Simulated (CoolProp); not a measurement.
The fluid at 298.15 K and 1.03 MPa expands adiabatically to 0.0809 MPa with isentropic efficiency 0.85. The same conditions are run with several fluids, on thermodynamics alone (safety and materials aside).

The numbers come from the reference Helmholtz-energy equation of state of each fluid (ethylene: Smukala 2000; CHF3 (R23): Penoncello 2003; R1123: Akasaka 2020; oxygen: Schmidt 1985; C2F6 (R116): Lemmon 2006) in CoolProp.

### Question
Rank ethylene, CHF3 (R23), R1123, oxygen, C2F6 (R116) by work (kJ/kg), highest first.

### Answer
ethylene (140), oxygen (118), CHF3 (R23) (57.6), R1123 (50.9), C2F6 (R116) (32.7)

```
fluid        final temperature (K)  final density (kg/m³)
-----------  ---------------------  ---------------------
ethylene                     185.7                   1.50
CHF3 (R23)                   199.2                   3.52
R1123                        217.6                   3.77
oxygen                       166.5                   1.88
C2F6 (R116)                  244.3                   5.59
```
